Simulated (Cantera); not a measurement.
A freely propagating, adiabatic, planar premixed flame of 7.13 % C2H4, 19.5 % O2, 73.4 % N2, equivalence ratio 1.1, unburnt at 400 K and 0.600 bar; mixture-averaged transport, grid criteria slope 0.08 and curve 0.16, no radiation.

Model: GRI-Mech 3.0 (53 species, 325 reactions), integrated in Cantera. GRI-Mech 3.0 was tuned for natural gas; its chemistry of ethylene as a main component is partial and can be far from experiment. Burning velocities carry a grid error of a few per cent, more on coarse grids.

Question: Predict: laminar burning velocity; thermal thickness; peak x(C2H2); peak x(C2H6); peak x(CH2O).

Answer: 
| Quantity | Result |
|---|---|
| laminar burning velocity | 149 cm/s |
| thermal thickness | 0.380 mm |
| peak x(C2H2) | 0.00301 |
| peak x(C2H6) | 0.000442 |
| peak x(CH2O) | 0.00180 |
